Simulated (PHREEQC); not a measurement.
Part of a PHREEQC output (ion-association model, phreeqc.dat) (species under 1e-09 mol/kgw left out):

```
Initial solution 1.

-----------------------------Solution composition------------------------------

	Elements           Molality       Moles

	B                 1.080e-02   1.080e-02
	Cu(2)             5.400e-03   5.400e-03
	F                 4.320e-02   4.320e-02
	Na                5.800e-01   5.800e-01
	S(6)              2.900e-01   2.900e-01

----------------------------Description of solution----------------------------

                                       pH  =   3.166      Charge balance
                                       pe  =   4.000
    Specific Conductance (µS/cm,  20°C)  = 29297
                        Density (g/cm³)  =   1.03557
                               Volume (L)  =   1.00677
                        Activity of water  =   0.986
                 Ionic strength (mol/kgw)  =   6.920e-01
                       Mass of water (kg)  =   1.000e+00
                 Total alkalinity (eq/kg)  =  -3.240e-02
                       Temperature (°C)  =  20.00
                  Electrical balance (eq)  =   5.385e-15
 Percent error, 100*(Cat-|An|)/(Cat+|An|)  =   0.00
                               Iterations  =  12
                                  Total H  = 1.110243e+02
                                  Total O  = 5.667216e+01

----------------------------Distribution of species----------------------------

                                               Log       Log       Log    mole V
   Species          Molality    Activity  Molality  Activity     Gamma  cm³/mol

   H+              9.038e-04   6.827e-04    -3.044    -3.166    -0.122      0.00
   H2O             5.551e+01   9.864e-01     1.744    -0.006     0.000     18.05
B             1.080e-02
   BF4-            7.986e-03   5.993e-03    -2.098    -2.222    -0.125     (0)
   H3BO3           1.342e-03   1.573e-03    -2.872    -2.803     0.069     38.83
   BF3OH-          1.023e-03   7.678e-04    -2.990    -3.115    -0.125     (0)
   BF2(OH)2-       4.467e-04   3.352e-04    -3.350    -3.475    -0.125     (0)
   BF(OH)3-        2.176e-06   1.633e-06    -5.662    -5.787    -0.125     (0)
   H2BO3-          1.610e-09   1.208e-09    -8.793    -8.918    -0.125     (0)
Cu(2)         5.400e-03
   CuSO4           3.100e-03   3.635e-03    -2.509    -2.439     0.069     12.42
   Cu+2            2.267e-03   5.211e-04    -2.645    -3.283    -0.639    -25.32
   CuF+            3.316e-05   2.489e-05    -4.479    -4.604    -0.125     (0)
   CuOH+           1.197e-08   7.529e-09    -7.922    -8.123    -0.201     (0)
F             4.320e-02
   BF4-            7.986e-03   5.993e-03    -2.098    -2.222    -0.125     (0)
   F-              4.514e-03   2.750e-03    -2.345    -2.561    -0.215     -0.67
   HF              2.196e-03   2.576e-03    -2.658    -2.589     0.069     12.26
   BF3OH-          1.023e-03   7.678e-04    -2.990    -3.115    -0.125     (0)
   NaF             4.761e-04   5.584e-04    -3.322    -3.253     0.069      7.06
   BF2(OH)2-       4.467e-04   3.352e-04    -3.350    -3.475    -0.125     (0)
   HF2-            3.472e-05   2.606e-05    -4.459    -4.584    -0.125     22.53
   CuF+            3.316e-05   2.489e-05    -4.479    -4.604    -0.125     (0)
   BF(OH)3-        2.176e-06   1.633e-06    -5.662    -5.787    -0.125     (0)
Na            5.800e-01
   Na+             4.898e-01   3.529e-01    -0.310    -0.452    -0.142     -0.73
   NaSO4-          8.968e-02   6.060e-02    -1.047    -1.218    -0.170     21.31
   NaF             4.761e-04   5.584e-04    -3.322    -3.253     0.069      7.06
S(6)          2.900e-01
   SO4-2           1.944e-01   3.539e-02    -0.711    -1.451    -0.740     16.68
   NaSO4-          8.968e-02   6.060e-02    -1.047    -1.218    -0.170     21.31
   CuSO4           3.100e-03   3.635e-03    -2.509    -2.439     0.069     12.42
   HSO4-           2.813e-03   2.111e-03    -2.551    -2.676    -0.125     40.58

------------------------------Saturation indices-------------------------------

  Phase               SI** log IAP   log K(293 K,   1 atm)

  H2(g)           -14.37    -17.46   -3.09  H2
  H2O(g)           -1.64     -0.01    1.63  H2O
  O2(g)           -56.26    -59.11   -2.85  O2

**For a gas, SI = log10(fugacity). Fugacity = pressure * phi / 1 atm.
  For ideal gases, phi = 1.
```

**Question.** What share of the F does its main species hold, and what mean charge does dissolved F carry?

**Answer.** BF4- holds 74 % of the F; over all its species the charge per F is -0.32.

No solid was allowed to form. Real BF4- forms and hydrolyses slowly; the run takes it at equilibrium. Rows of some solids may be left out of the saturation table. The pe isn't typed and stays at its default of 4, so the indices of metals, sulfur and redox gases mean little.
